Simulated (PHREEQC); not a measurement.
0.55 g of hydrous ferric oxide (600 m²/g; 0.2 weak and 0.005 strong sites per Fe, Dzombak-Morel constants, diffuse double layer) in 1 kg of water with 0.005 mol/kgw of an inert sodium salt and 1.4e-05 mol CdCl2 and 0.0002 mol PbCl2, at 25 °C; the pH is set by adding NaOH or the inert anion's acid. Oxygen is held at 0.21 atm. CO2 from the air is kept out. Precipitation was switched off in this run.

Base run: PHREEQC, ion-association model, wateq4f.dat. Each further column changes one thing. The table gives Pb sorbed (%).

| pH | base | no electrostatic term (-no_edl) | background salt from 0.005 to 0.0005 mol/kgw | oxide from 0.55 to 2.8 g/kgw | 0.0045 mol/kgw BaCl2 added |
|---|---|---|---|---|---|
| 3 | 3.2 | 3.6 | [?] | [?] | 2.5 |
| 3.75 | 13.1 | 14.1 | 12.7 | 57.4 | 12.8 |
| 4.12 | 15.4 | 16.4 | 15.2 | 71.1 | 15.3 |
| 4.88 | 26.4 | 43.3 | [?] | 87.5 | 25.7 |
| 5.25 | 46.9 | [?] | 42.7 | [?] | 45.9 |
| 6 | 91.3 | [?] | [?] | 99.7 | 90.9 |
| 6.75 | 99.5 | 100.0 | 99.5 | 100.0 | 99.4 |
| 7.12 | 99.9 | 100.0 | 99.9 | 100.0 | 99.9 |
| 7.88 | 100.0 | 100.0 | 100.0 | 100.0 | 100.0 |
| 8.25 | 100.0 | 100.0 | 100.0 | 100.0 | 100.0 |
| 9 | 100.0 | 100.0 | 100.0 | 100.0 | 100.0 |

Question: Some entries are withheld; supply them.

Answer: 
- 3, background salt from 0.005 to 0.0005 mol/kgw: 3.1
- 3, oxide from 0.55 to 2.8 g/kgw: 14.4
- 4.88, background salt from 0.005 to 0.0005 mol/kgw: 24.4
- 5.25, no electrostatic term (-no_edl): 76.1
- 5.25, oxide from 0.55 to 2.8 g/kgw: 95.1
- 6, no electrostatic term (-no_edl): 98.9
- 6, background salt from 0.005 to 0.0005 mol/kgw: 89.9

The oxide is taken as insoluble; below pH 4 it would dissolve.
